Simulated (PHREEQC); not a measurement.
PHREEQC input (ion-association model, phreeqc.dat):

```
SOLUTION 1
  temp 25
  units mmol/kgw
  pH 7 charge
  S(6) 1.25
  N(-3) 1.25
END
```

Output:

```
Initial solution 1.

-----------------------------Solution composition------------------------------

	Elements           Molality       Moles

	N(-3)             1.250e-03   1.250e-03
	S(6)              1.250e-03   1.250e-03

----------------------------Description of solution----------------------------

                                       pH  =   2.965      Charge balance
                                       pe  =   4.000
    Specific Conductance (µS/cm,  25°C)  = 644
                        Density (g/cm³)  =   0.99714
                               Volume (L)  =   1.00301
                        Activity of water  =   1.000
                 Ionic strength (mol/kgw)  =   3.524e-03
                       Mass of water (kg)  =   1.000e+00
                 Total alkalinity (eq/kg)  =  -1.250e-03
                       Temperature (°C)  =  25.00
                  Electrical balance (eq)  =  -5.911e-16
 Percent error, 100*(Cat-|An|)/(Cat+|An|)  =  -0.00
                               Iterations  =   6
                                  Total H  = 1.110187e+02
                                  Total O  = 5.551122e+01

----------------------------Distribution of species----------------------------

                                               Log       Log       Log    mole V
   Species          Molality    Activity  Molality  Activity     Gamma  cm³/mol

   H+              1.151e-03   1.085e-03    -2.939    -2.965    -0.026      0.00
   OH-             9.961e-12   9.332e-12   -11.002   -11.030    -0.028     -4.08
   H2O             5.551e+01   9.999e-01     1.744    -0.000     0.000     18.07
H(0)          1.664e-17
   H2              8.321e-18   8.328e-18   -17.080   -17.079     0.000     28.61
N(-3)         1.250e-03
   NH4+            1.236e-03   1.157e-03    -2.908    -2.937    -0.029     17.99
   NH4SO4-         1.401e-05   1.313e-05    -4.854    -4.882    -0.028     37.65
   NH3             6.072e-10   6.077e-10    -9.217    -9.216     0.000     24.42
O(0)          0.000e+00
   O2              0.000e+00   0.000e+00   -58.221   -58.221     0.000     30.40
S(6)          1.250e-03
   SO4-2           1.137e-03   8.815e-04    -2.944    -3.055    -0.110     14.62
   HSO4-           9.915e-05   9.295e-05    -4.004    -4.032    -0.028     40.30
   NH4SO4-         1.401e-05   1.313e-05    -4.854    -4.882    -0.028     37.65

------------------------------Saturation indices-------------------------------

  Phase               SI** log IAP   log K(298 K,   1 atm)

  H2(g)           -13.98    -17.08   -3.10  H2
  H2O(g)           -1.50     -0.00    1.50  H2O
  NH3(g)          -11.01     -9.22    1.80  NH3
  O2(g)           -55.33    -58.22   -2.89  O2

**For a gas, SI = log10(fugacity). Fugacity = pressure * phi / 1 atm.
  For ideal gases, phi = 1.
```

Precipitation was switched off in this run. Rows of some solids may be left out of the saturation table. The pe isn't typed and stays at its default of 4, so the indices of metals, sulfur and redox gases mean little.
